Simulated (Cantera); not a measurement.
Input (Python, Cantera) and output of one run.

```python
import numpy as np
import cantera as ct

gas_names = """
    O2 H2O
""".split()
cond_names = """
    Cu(cr) CuO(s) CuO2H2(s) Cu2O(s)
""".split()


# ... load() reads the species with a 1 bar reference pressure and builds the phases ...
species = {s.name: s for s in load("nasa_gas.yaml", gas_names) + load("nasa_condensed.yaml", cond_names)}
T = 1100
g = {n: (s.thermo.h(T) - T * s.thermo.s(T)) / (ct.gas_constant * T * np.log(10)) for n, s in species.items()}
valid = cond_names  # the entries whose range holds T


def stable(la, lb):
    # potentials (over RT ln 10) of the two non-metals from log10 p(O2) and log10 p(H2O) in bar
    mu = {}
    mu["O"] = (g["O2"] + la) / 2
    mu["H"] = (g["H2O"] + lb - 1 * mu["O"]) / 2
    cost = {}
    for n in valid:
        c = species[n].composition
        cost[n] = (g[n] - sum(c.get(e, 0) * m for e, m in mu.items())) / c["Cu"]
    return min(cost, key=cost.get)


results = []
for lb in [0, -1.2, -2.4, -3.6, -4.9, -6.1, -7.3, -8.5, -9.7, -10.9, -12.1, -13.4, -14.6, -15.8, -17]:
    row = [stable(la, lb) for la in [-27, -25.1, -23.1, -21.2, -19.3, -17.4, -15.4, -13.5, -11.6, -9.6, -7.7, -5.8, -3.9, -1.9, 0]]
    results.append(row)
    print(f"{lb:6.1f}  " + " ".join(f"{valid.index(n):x}" for n in row))
print("key: " + ", ".join(f"{i:x} {n}" for i, n in enumerate(valid)))
```

Result:

```
   0.0  0 0 0 0 0 0 0 0 0 0 3 3 3 1 1
  -1.2  0 0 0 0 0 0 0 0 0 0 3 3 3 1 1
  -2.4  0 0 0 0 0 0 0 0 0 0 3 3 3 1 1
  -3.6  0 0 0 0 0 0 0 0 0 0 3 3 3 1 1
  -4.9  0 0 0 0 0 0 0 0 0 0 3 3 3 1 1
  -6.1  0 0 0 0 0 0 0 0 0 0 3 3 3 1 1
  -7.3  0 0 0 0 0 0 0 0 0 0 3 3 3 1 1
  -8.5  0 0 0 0 0 0 0 0 0 0 3 3 3 1 1
  -9.7  0 0 0 0 0 0 0 0 0 0 3 3 3 1 1
 -10.9  0 0 0 0 0 0 0 0 0 0 3 3 3 1 1
 -12.1  0 0 0 0 0 0 0 0 0 0 3 3 3 1 1
 -13.4  0 0 0 0 0 0 0 0 0 0 3 3 3 1 1
 -14.6  0 0 0 0 0 0 0 0 0 0 3 3 3 1 1
 -15.8  0 0 0 0 0 0 0 0 0 0 3 3 3 1 1
 -17.0  0 0 0 0 0 0 0 0 0 0 3 3 3 1 1
key: 0 Cu(cr), 1 CuO(s), 2 CuO2H2(s), 3 Cu2O(s)
```

Source: NASA polynomial tables (part measured, part estimated), evaluated in Cantera. Part of the grid cannot be reached: there another gas would pass 10 bar, or a non-metal would condense.
